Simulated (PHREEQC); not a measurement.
2.7 g of hydrous ferric oxide (600 m²/g; 0.2 weak and 0.005 strong sites per Fe, Dzombak-Morel constants, diffuse double layer) in 1 kg of water with 0.3 mol/kgw of an inert sodium salt and 0.047 mmol/kgw BaCl2 and 0.49 mmol/kgw Ag2SO4, at 25 °C; the pH is set by adding NaOH or the inert anion's acid. Oxygen alone is held at its pressure in air (log pO2 = -0.68). No CO2 enters from the air. Precipitation was switched off in this run.

The series has 17 steps of pH, from 3 to 9.

Equilibrium calculation in PHREEQC: ion-association model, wateq4f.dat.

Task: Near which pH is half of the S sorbed, and on which side is more sorbed?

Result: Near pH 6.3, with more sorbed at lower pH.

Task: Near which pH is half of the Ag sorbed, and on which side is more sorbed?

Result: Near pH 7.7, with more sorbed at higher pH.

Along this series the solution becomes supersaturated in solids that the run did not let form, among them Barite, Cerargyrite. The oxide is taken as insoluble; below pH 4 it would dissolve.
